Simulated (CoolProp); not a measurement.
The fluid at 293.15 K and 0.244 MPa is throttled through a valve to 0.139 MPa with no heat exchange. The same conditions are run with several fluids, on thermodynamics alone (safety and materials aside).

Model: reference Helmholtz-energy equation of state of each fluid (normal hydrogen: Leachman 2009; hydrogen chloride: Thol 2018; CF3OCH3 (HFE-143m): Akasaka 2012; R125: Lemmon 2005; fluorine: de Reuck 1990), in CoolProp.

Q: Rank normal hydrogen, hydrogen chloride, CF3OCH3 (HFE-143m), R125, fluorine by temperature change (K), highest first.

A: normal hydrogen (+0.0), fluorine (-0.2), R125 (-1.6), hydrogen chloride (-1.7), CF3OCH3 (HFE-143m) (-2.8)

```tsv
fluid	final density (kg/m³)
normal hydrogen	0.115
hydrogen chloride	2.11
CF3OCH3 (HFE-143m)	5.99
R125	7.04
fluorine	2.17
```
